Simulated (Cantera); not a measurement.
**Reactions in the system C-N-O-Ti**

Cantera with NASA thermochemical tables; ideal gases at 1 bar, condensed phases pure. Values are per mole of reaction as written; species without (g) are pure solids or liquids, kept so even where they would boil at 1 bar. TiC, TiO: taken at fixed stoichiometry.

2 NO(g) + 2 TiC → 2 TiO + 2 C + N2(g)

| T (K) | ΔH° (kJ) | ΔS° (J/K) | ΔG° (kJ) | log10 K |
|---|---|---|---|---|
| 1148 | -888.5 | -184.2 | -677.1 | 30.81 |
| 1223 | -886.3 | -182.3 | -663.3 | 28.33 |
| 1298 | -875.5 | -173.8 | -650.0 | 26.16 |
| 1373 | -873.0 | -171.9 | -637.0 | 24.23 |
| 1448 | -870.3 | -170.0 | -624.2 | 22.52 |
| 1523 | -867.5 | -168.1 | -611.5 | 20.97 |
| 1598 | -864.5 | -166.2 | -599.0 | 19.58 |
| 1673 | -861.4 | -164.3 | -586.6 | 18.31 |

2 NO2(g) + 12 Ti3O5 → N2O(g) + 9 Ti4O7

```json
[
 {"T (K)": "1148", "ΔH° (kJ)": "-1211.1", "ΔS° (J/K)": "-300.2", "ΔG° (kJ)": "-866.5", "log10 K": "39.42"},
 {"T (K)": "1223", "ΔH° (kJ)": "-1208.7", "ΔS° (J/K)": "-298.2", "ΔG° (kJ)": "-844.0", "log10 K": "36.05"},
 {"T (K)": "1298", "ΔH° (kJ)": "-1208.4", "ΔS° (J/K)": "-297.9", "ΔG° (kJ)": "-821.7", "log10 K": "33.07"},
 {"T (K)": "1373", "ΔH° (kJ)": "-1210.2", "ΔS° (J/K)": "-299.3", "ΔG° (kJ)": "-799.3", "log10 K": "30.41"},
 {"T (K)": "1448", "ΔH° (kJ)": "-1214.3", "ΔS° (J/K)": "-302.2", "ΔG° (kJ)": "-776.8", "log10 K": "28.02"},
 {"T (K)": "1523", "ΔH° (kJ)": "-1220.7", "ΔS° (J/K)": "-306.5", "ΔG° (kJ)": "-754.0", "log10 K": "25.86"},
 {"T (K)": "1598", "ΔH° (kJ)": "-1229.4", "ΔS° (J/K)": "-312.1", "ΔG° (kJ)": "-730.8", "log10 K": "23.89"},
 {"T (K)": "1673", "ΔH° (kJ)": "-1240.6", "ΔS° (J/K)": "-318.9", "ΔG° (kJ)": "-707.1", "log10 K": "22.08"}
]
```
